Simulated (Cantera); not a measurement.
# Reactions in the system H-N-O-Sr

Source: NASA polynomial tables (part measured, part estimated), evaluated in Cantera. Values are per mole of reaction as written; species without (g) are pure solids or liquids, kept so even where they would boil at 1 bar.

Sr + H2(g) + NO2(g) → Sr(OH)2 + N(g)

```csv
T (K),ΔH° (kJ),ΔS° (J/K),ΔG° (kJ),log10 K
1623,-457.0,-93.1,-305.8,9.84
1648,-455.7,-92.3,-303.5,9.62
1673,-454.4,-91.6,-301.2,9.40
1698,-453.1,-90.8,-298.9,9.20
1723,-451.8,-90.1,-296.7,8.99
1748,-450.6,-89.3,-294.4,8.80
1773,-449.3,-88.6,-292.2,8.61
1798,-448.0,-87.9,-290.0,8.43
1823,-446.8,-87.2,-287.8,8.25
1848,-445.5,-86.5,-285.7,8.07
```
